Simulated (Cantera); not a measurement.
A perfectly stirred reactor is fed with C₂H₆ : O₂ : N₂ = 1 : 3.65 : 13.7 (molar parts), at 0.336 atm; it is adiabatic with a 450 K inlet, and is followed from long to short residence time, starting on the burning branch (τ in s: 0.052, 0.023, 0.01, 0.0044, 0.0019, 0.00083, 0.00036, 0.00016, 7e-05, 3e-05, 1.3e-05).

Model: GRI-Mech 3.0 (53 species, 325 reactions), integrated in Cantera.

Question: What does this change do: 0.42 parts CO2 added?

Answer: 
```json
[
 {"quantity": "blow-out, bracketed by the residence times tried", "before": "burning at 0.160 ms, out at 70.0 µs", "after": "burning at 0.360 ms, out at 0.160 ms"},
 {"quantity": "x(C₂H₆) at τ = 52.0 ms", "before": "7.28e-7", "after": "8.72e-7"},
 {"quantity": "x(O₂) at τ = 52.0 ms", "before": "0.0182", "after": "0.0186"},
 {"quantity": "x(C₂H₄) at τ = 52.0 ms", "before": "1.16e-6", "after": "1.44e-6"},
 {"quantity": "x(N₂O) at τ = 52.0 ms", "before": "8.03e-8", "after": "7.27e-8"},
 {"quantity": "x(NO) at τ = 52.0 ms", "before": "0.000920", "after": "0.000624"},
 {"quantity": "x(C₂H₆) at τ = 0.830 ms", "before": "3.56e-5", "after": "4.13e-5"},
 {"quantity": "x(O₂) at τ = 0.830 ms", "before": "0.0300", "after": "0.0308"},
 {"quantity": "x(C₂H₄) at τ = 0.830 ms", "before": "1.59e-5", "after": "1.85e-5"},
 {"quantity": "x(N₂O) at τ = 0.830 ms", "before": "4.18e-8", "after": "4.22e-8"},
 {"quantity": "x(NO) at τ = 0.830 ms", "before": "5.50e-5", "after": "4.31e-5"}
]
```
